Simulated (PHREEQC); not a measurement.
Model water analysis in mg/L, 25 °C, pH 6.82, pe 12.1:

```tsv
constituent	mg/L
Na	264
K	23.3
Ca	83.8
Mg	13.2
Cl	127
S(6) as SO4	283
Alkalinity as HCO3	520
Ba	0.302
Br	0.99
```

Valence states are taken as typed.

Computed with PHREEQC (ion-association model, phreeqc.dat).

This is a speciation only: nothing precipitates in the calculation.

Q: Estimate the ionic strength, charge-balance error.

A: ionic strength 0.0214 mol/kgw; charge-balance error -2.0 %.

Q: In which forms is Ca present?

A: Ca+2 83 %, CaSO4 12 %, CaHCO3+ 5.1 % of the Ca.

The solution is supersaturated, for example in Barite, so a real one may precipitate; this is no full list. Species that the database lacks are ignored.
